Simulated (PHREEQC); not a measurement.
PHREEQC input (ion-association model, phreeqc.dat):

```
SOLUTION 1
  temp 25
  units mol/kgw
  pH 7 charge
  N(5) 0.0043
  S(6) 0.00058
  Cu(2) 0.00058
  Cl 0.158
  Mg 0.079
END
```

Output:

```
Initial solution 1.

-----------------------------Solution composition------------------------------

	Elements           Molality       Moles

	Cl                1.580e-01   1.580e-01
	Cu(2)             5.800e-04   5.800e-04
	Mg                7.900e-02   7.900e-02
	N(5)              4.300e-03   4.300e-03
	S(6)              5.800e-04   5.800e-04

----------------------------Description of solution----------------------------

                                       pH  =   2.471      Charge balance
                                       pe  =   4.000
    Specific Conductance (µS/cm,  25°C)  = 15764
                        Density (g/cm³)  =   1.00350
                               Volume (L)  =   1.00437
                        Activity of water  =   0.996
                 Ionic strength (mol/kgw)  =   2.421e-01
                       Mass of water (kg)  =   1.000e+00
                 Total alkalinity (eq/kg)  =  -4.300e-03
                       Temperature (°C)  =  25.00
                  Electrical balance (eq)  =   2.058e-13
 Percent error, 100*(Cat-|An|)/(Cat+|An|)  =   0.00
                               Iterations  =   8
                                  Total H  = 1.110167e+02
                                  Total O  = 5.552144e+01

----------------------------Distribution of species----------------------------

                                               Log       Log       Log    mole V
   Species          Molality    Activity  Molality  Activity     Gamma  cm³/mol

   H+              4.274e-03   3.378e-03    -2.369    -2.471    -0.102      0.00
   OH-             4.316e-12   2.984e-12   -11.365   -11.525    -0.160     -3.41
   H2O             5.551e+01   9.958e-01     1.744    -0.002     0.000     18.07
Cl            1.580e-01
   Cl-             1.579e-01   1.108e-01    -0.802    -0.956    -0.154     18.50
   CuCl+           6.666e-05   4.693e-05    -4.176    -4.329    -0.152      1.21
   CuCl2           2.641e-06   2.792e-06    -5.578    -5.554     0.024     31.02
   CuCl3-          1.559e-09   1.097e-09    -8.807    -8.960    -0.152     (0)
   CuCl4-2         2.187e-12   6.092e-13   -11.660   -12.215    -0.555     (0)
Cu(2)         5.800e-04
   Cu+2            5.089e-04   1.574e-04    -3.293    -3.803    -0.510    -25.70
   CuCl+           6.666e-05   4.693e-05    -4.176    -4.329    -0.152      1.21
   CuCl2           2.641e-06   2.792e-06    -5.578    -5.554     0.024     31.02
   CuSO4           1.784e-06   1.886e-06    -5.749    -5.724     0.024     13.09
   CuCl3-          1.559e-09   1.097e-09    -8.807    -8.960    -0.152     (0)
   CuOH+           6.592e-10   4.641e-10    -9.181    -9.333    -0.152     (0)
   CuCl4-2         2.187e-12   6.092e-13   -11.660   -12.215    -0.555     (0)
   Cu2(OH)2+2      3.154e-13   9.426e-14   -12.501   -13.026    -0.525     (0)
   Cu(OH)2         2.704e-13   2.859e-13   -12.568   -12.544     0.024     (0)
   Cu(OH)3-        6.870e-24   5.079e-24   -23.163   -23.294    -0.131     (0)
   Cu(OH)4-2       9.999e-34   2.988e-34   -33.000   -33.525    -0.525     (0)
H(0)          1.528e-16
   H2              7.638e-17   8.076e-17   -16.117   -16.093     0.024     28.61
Mg            7.900e-02
   Mg+2            7.866e-02   2.587e-02    -1.104    -1.587    -0.483    -20.85
   MgSO4           3.367e-04   3.560e-04    -3.473    -3.449     0.024      5.84
   MgOH+           3.671e-11   2.769e-11   -10.435   -10.558    -0.122     (0)
N(5)          4.300e-03
   NO3-            4.300e-03   2.914e-03    -2.367    -2.536    -0.169     29.94
O(0)          0.000e+00
   O2              0.000e+00   0.000e+00   -60.222   -60.198     0.024     30.40
S(6)          5.800e-04
   MgSO4           3.367e-04   3.560e-04    -3.473    -3.449     0.024      5.84
   SO4-2           2.155e-04   5.869e-05    -3.667    -4.231    -0.565     16.25
   HSO4-           2.607e-05   1.927e-05    -4.584    -4.715    -0.131     40.69
   CuSO4           1.784e-06   1.886e-06    -5.749    -5.724     0.024     13.09

------------------------------Saturation indices-------------------------------

  Phase               SI** log IAP   log K(298 K,   1 atm)

  H2(g)           -12.99    -16.09   -3.10  H2
  H2O(g)           -1.50     -0.00    1.50  H2O
  O2(g)           -57.31    -60.20   -2.89  O2

**For a gas, SI = log10(fugacity). Fugacity = pressure * phi / 1 atm.
  For ideal gases, phi = 1.
```

No solid was allowed to form. Species that the database lacks are ignored. Rows of some solids may be left out of the saturation table. The pe isn't typed and stays at its default of 4, so the indices of metals, sulfur and redox gases mean little.
